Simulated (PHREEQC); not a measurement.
PHREEQC input (ion-association model, wateq4f.dat):

```
SOLUTION 1
  temp 86
  units mmol/kgw
  pH 7 charge
  F 25.76
  N(-3) 0.34
  Si 0.57
END
```

Output (species under 1e-08 mol/kgw left out):

```
Initial solution 1.

-----------------------------Solution composition------------------------------

	Elements           Molality       Moles

	F                 2.576e-02   2.576e-02
	N(-3)             3.400e-04   3.400e-04
	Si                5.700e-04   5.700e-04

----------------------------Description of solution----------------------------

                                       pH  =   2.608      Charge balance
                                       pe  =   4.000
                        Activity of water  =   1.000
                 Ionic strength (mol/kgw)  =   3.504e-03
                       Mass of water (kg)  =   1.000e+00
                 Total alkalinity (eq/kg)  =  -2.542e-02
                       Temperature (°C)  =  86.00
                  Electrical balance (eq)  =  -1.984e-16
 Percent error, 100*(Cat-|An|)/(Cat+|An|)  =  -0.00
                               Iterations  =  12
                                  Total H  = 1.110372e+02
                                  Total O  = 5.550637e+01

----------------------------Distribution of species----------------------------

                                               Log       Log       Log    mole V
   Species          Molality    Activity  Molality  Activity     Gamma  cm³/mol

   H+              2.634e-03   2.463e-03    -2.579    -2.608    -0.029      0.00
   H2O             5.551e+01   9.996e-01     1.744    -0.000     0.000     18.61
F             2.576e-02
   HF              2.032e-02   2.034e-02    -1.692    -1.692     0.000     (0)
   F-              1.762e-03   1.636e-03    -2.754    -2.786    -0.032     (0)
   SiF6-2          5.307e-04   3.983e-04    -3.275    -3.400    -0.125     (0)
   HF2-            1.506e-04   1.399e-04    -3.822    -3.854    -0.032     (0)
   H2F2            9.514e-05   9.522e-05    -4.022    -4.021     0.000     (0)
N(-3)         3.400e-04
   NH4+            3.400e-04   3.160e-04    -3.469    -3.500    -0.032     (0)
Si            5.700e-04
   SiF6-2          5.307e-04   3.983e-04    -3.275    -3.400    -0.125     (0)
   H4SiO4          3.928e-05   3.931e-05    -4.406    -4.405     0.000     (0)

------------------------------Saturation indices-------------------------------

  Phase               SI** log IAP   log K(359 K,   1 atm)

  Chalcedony       -1.44     -4.41   -2.96  SiO2
  Cristobalite     -1.50     -4.41   -2.90  SiO2
  H2(g)           -13.22    -16.59   -3.37  H2
  H2O(g)           -0.20     -0.00    0.20  H2O
  NH3(g)           -9.35     -8.60    0.75  NH3
  O2(g)           -39.75    -42.87   -3.11  O2
  Quartz           -1.17     -4.41   -3.23  SiO2
  Silicagel        -1.94     -4.41   -2.47  SiO2
  SiO2(a)          -2.11     -4.41   -2.30  SiO2

**For a gas, SI = log10(fugacity). Fugacity = pressure * phi / 1 atm.
  For ideal gases, phi = 1.
```

No solid was allowed to form. At this temperature some constants are extrapolated from 25 °C, and those without enthalpy data are left unchanged. SiF6-2 is the database's only silicon fluoride. Rows of some solids may be left out of the saturation table. The pe isn't typed and stays at its default of 4, so the indices of metals, sulfur and redox gases mean little. Solids whose constants lack an enthalpy keep their 25 °C log K in the table.
